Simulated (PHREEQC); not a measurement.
Part of a PHREEQC output (ion-association model, wateq4f.dat) (species under 1e-09 mol/kgw left out):

```
Initial solution 1.

-----------------------------Solution composition------------------------------

	Elements           Molality       Moles

	Cl                3.280e-02   3.280e-02
	Cu(2)             1.400e-03   1.400e-03
	F                 5.000e-02   5.000e-02
	Na                3.000e-02   3.000e-02

----------------------------Description of solution----------------------------

                                       pH  =   2.265      Charge balance
                                       pe  =   4.000
                        Activity of water  =   0.998
                 Ionic strength (mol/kgw)  =   4.019e-02
                       Mass of water (kg)  =   1.000e+00
                 Total alkalinity (eq/kg)  =  -5.000e-02
                       Temperature (°C)  =  25.00
                  Electrical balance (eq)  =  -2.616e-14
 Percent error, 100*(Cat-|An|)/(Cat+|An|)  =  -0.00
                               Iterations  =   8
                                  Total H  = 1.110624e+02
                                  Total O  = 5.550622e+01

----------------------------Distribution of species----------------------------

                                               Log       Log       Log    mole V
   Species          Molality    Activity  Molality  Activity     Gamma  cm³/mol

   H+              6.298e-03   5.433e-03    -2.201    -2.265    -0.064      0.00
   H2O             5.551e+01   9.980e-01     1.744    -0.001     0.000     18.07
Cl            3.280e-02
   Cl-             3.274e-02   2.708e-02    -1.485    -1.567    -0.082     (0)
   CuCl+           5.716e-05   4.744e-05    -4.243    -4.324    -0.081     (0)
   CuCl2           6.836e-07   6.899e-07    -6.165    -6.161     0.004     (0)
Cu(2)         1.400e-03
   Cu+2            1.279e-03   6.510e-04    -2.893    -3.186    -0.293     (0)
   CuF+            6.354e-05   5.297e-05    -4.197    -4.276    -0.079     (0)
   CuCl+           5.716e-05   4.744e-05    -4.243    -4.324    -0.081     (0)
   CuCl2           6.836e-07   6.899e-07    -6.165    -6.161     0.004     (0)
   CuOH+           1.441e-09   1.196e-09    -8.841    -8.922    -0.081     (0)
F             5.000e-02
   HF              3.609e-02   3.643e-02    -1.443    -1.439     0.004     (0)
   F-              5.414e-03   4.471e-03    -2.266    -2.350    -0.083     (0)
   H2F2            3.426e-03   3.458e-03    -2.465    -2.461     0.004     (0)
   HF2-            7.567e-04   6.249e-04    -3.121    -3.204    -0.083     (0)
   NaF             6.378e-05   6.437e-05    -4.195    -4.191     0.004     (0)
   CuF+            6.354e-05   5.297e-05    -4.197    -4.276    -0.079     (0)
Na            3.000e-02
   Na+             2.994e-02   2.502e-02    -1.524    -1.602    -0.078     (0)
   NaF             6.378e-05   6.437e-05    -4.195    -4.191     0.004     (0)

------------------------------Saturation indices-------------------------------

  Phase               SI** log IAP   log K(298 K,   1 atm)

  Atacamite        -8.49     -1.15    7.34  Cu2(OH)3Cl
  Cu(OH)2          -7.30      1.34    8.64  Cu(OH)2
  CuF2             -7.27     -7.89   -0.62  CuF2
  CuF2:2H2O        -3.34     -7.89   -4.55  CuF2:2H2O
  H2(g)           -12.53    -15.68   -3.15  H2
  H2O(g)           -1.51     -0.00    1.51  H2O
  Halite           -4.75     -3.17    1.58  NaCl
  Melanothallite  -10.05     -6.32    3.73  CuCl2
  O2(g)           -58.13    -61.02   -2.89  O2
  Tenorite         -6.28      1.34    7.62  CuO

**For a gas, SI = log10(fugacity). Fugacity = pressure * phi / 1 atm.
  For ideal gases, phi = 1.
```

Question: What share of the F does its main species hold, and what mean charge does dissolved F carry?

Answer: HF holds 72 % of the F; over all its species the charge per F is -0.12.

This is a speciation only: nothing precipitates in the calculation. Complexes and solids missing from the database can't appear. wateq4f.dat counts part of the HF as a dimer, H2F2, which phreeqc.dat doesn't know; its constant is uncertain. Rows of some solids may be left out of the saturation table. The pe isn't typed and stays at its default of 4, so the indices of metals, sulfur and redox gases mean little.
